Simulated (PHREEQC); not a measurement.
Part of a PHREEQC output (ion-association model, phreeqc.dat) (species under 1e-09 mol/kgw left out):

```
Initial solution 1.

-----------------------------Solution composition------------------------------

	Elements           Molality       Moles

	B                 5.300e-04   5.300e-04
	Cl                3.000e-03   3.000e-03
	Cu(2)             1.500e-03   1.500e-03
	F                 2.120e-03   2.120e-03

----------------------------Description of solution----------------------------

                                       pH  =   3.045      Charge balance
                                       pe  =   4.000
    Specific Conductance (µS/cm,  20°C)  = 647
                        Density (g/cm³)  =   0.99843
                               Volume (L)  =   1.00184
                        Activity of water  =   1.000
                 Ionic strength (mol/kgw)  =   5.419e-03
                       Mass of water (kg)  =   1.000e+00
                 Total alkalinity (eq/kg)  =  -2.120e-03
                       Temperature (°C)  =  20.00
                  Electrical balance (eq)  =  -3.354e-12
 Percent error, 100*(Cat-|An|)/(Cat+|An|)  =  -0.00
                               Iterations  =   9
                                  Total H  = 1.110159e+02
                                  Total O  = 5.550767e+01

----------------------------Distribution of species----------------------------

                                               Log       Log       Log    mole V
   Species          Molality    Activity  Molality  Activity     Gamma  cm³/mol

   H+              9.665e-04   9.008e-04    -3.015    -3.045    -0.031      0.00
   H2O             5.551e+01   9.999e-01     1.744    -0.000     0.000     18.05
B             5.300e-04
   H3BO3           4.719e-04   4.725e-04    -3.326    -3.326     0.001     38.83
   BF4-            3.405e-05   3.150e-05    -4.468    -4.502    -0.034     (0)
   BF2(OH)2-       1.262e-05   1.168e-05    -4.899    -4.933    -0.034     (0)
   BF3OH-          1.123e-05   1.039e-05    -4.950    -4.983    -0.034     (0)
   BF(OH)3-        1.583e-07   1.464e-07    -6.801    -6.835    -0.034     (0)
Cl            3.000e-03
   Cl-             2.993e-03   2.767e-03    -2.524    -2.558    -0.034     17.94
   CuCl+           6.869e-06   6.352e-06    -5.163    -5.197    -0.034      2.06
   CuCl2           8.922e-09   8.933e-09    -8.050    -8.049     0.001     24.79
Cu(2)         1.500e-03
   Cu+2            1.476e-03   1.094e-03    -2.831    -2.961    -0.130    -26.44
   CuF+            1.686e-05   1.560e-05    -4.773    -4.807    -0.034     (0)
   CuCl+           6.869e-06   6.352e-06    -5.163    -5.197    -0.034      2.06
   CuOH+           1.313e-08   1.215e-08    -7.882    -7.916    -0.034     (0)
   CuCl2           8.922e-09   8.933e-09    -8.050    -8.049     0.001     24.79
F             2.120e-03
   HF              1.013e-03   1.014e-03    -2.994    -2.994     0.001     12.26
   F-              8.882e-04   8.207e-04    -3.051    -3.086    -0.034     -1.35
   BF4-            3.405e-05   3.150e-05    -4.468    -4.502    -0.034     (0)
   CuF+            1.686e-05   1.560e-05    -4.773    -4.807    -0.034     (0)
   BF2(OH)2-       1.262e-05   1.168e-05    -4.899    -4.933    -0.034     (0)
   BF3OH-          1.123e-05   1.039e-05    -4.950    -4.983    -0.034     (0)
   HF2-            3.311e-06   3.063e-06    -5.480    -5.514    -0.034     21.85
   BF(OH)3-        1.583e-07   1.464e-07    -6.801    -6.835    -0.034     (0)

------------------------------Saturation indices-------------------------------

  Phase               SI** log IAP   log K(293 K,   1 atm)

  H2(g)           -14.13    -17.22   -3.09  H2
  H2O(g)           -1.63     -0.00    1.63  H2O
  O2(g)           -56.73    -59.58   -2.85  O2

**For a gas, SI = log10(fugacity). Fugacity = pressure * phi / 1 atm.
  For ideal gases, phi = 1.
```

**Question.** What share of the Cu does its main species hold, and what mean charge does dissolved Cu carry?

**Answer.** Cu+2 holds 98 % of the Cu; over all its species the charge per Cu is 1.98.

This is a speciation only: nothing precipitates in the calculation. Real BF4- forms and hydrolyses slowly; the run takes it at equilibrium. Rows of some solids may be left out of the saturation table. The pe isn't typed and stays at its default of 4, so the indices of metals, sulfur and redox gases mean little.
